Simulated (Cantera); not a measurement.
An isothermal, constant-pressure homogeneous reactor starts with CH₄ : H₂ : O₂ = 0.0021 : 1 : 0.0026 (molar parts), equivalence ratio 190, at 2398 K and 2670 Pa. Integrator tolerance rtol = 1e-08.

Model: GRI-Mech 3.0 (53 species, 325 reactions), integrated in Cantera. Radical loss at walls, strong at low pressure, is not modelled.

Q: What does this change do: temperature 2398 to 1750 K?

A: 
| quantity | before | after |
|---|---|---|
| x(CH₄) at 4.00 s | 1.86e-12 (gas-phase equilibrium 2.01e-12) | 0.000784 (gas-phase equilibrium 1.55e-10) |
| x(H₂) at 4.00 s | 0.903 (gas-phase equilibrium 0.903) | 0.992 (gas-phase equilibrium 0.993) |
| x(O₂) at 4.00 s | 4.88e-9 (gas-phase equilibrium 4.88e-9) | 1.08e-12 (gas-phase equilibrium <1e-12) |
| x(H₂O₂) at 4.00 s | <1e-12 (gas-phase equilibrium <1e-12) | <1e-12 (gas-phase equilibrium <1e-12) |
| x(CH₂CO) at 4.00 s | <1e-12 (gas-phase equilibrium <1e-12) | 5.70e-9 (gas-phase equilibrium <1e-12) |
| x(CO) at 4.00 s | 0.00199 (gas-phase equilibrium 0.00199) | 9.52e-5 (gas-phase equilibrium 0.00208) |
| x(HO₂) at 4.00 s | 1.40e-12 (gas-phase equilibrium 1.40e-12) | <1e-12 (gas-phase equilibrium <1e-12) |
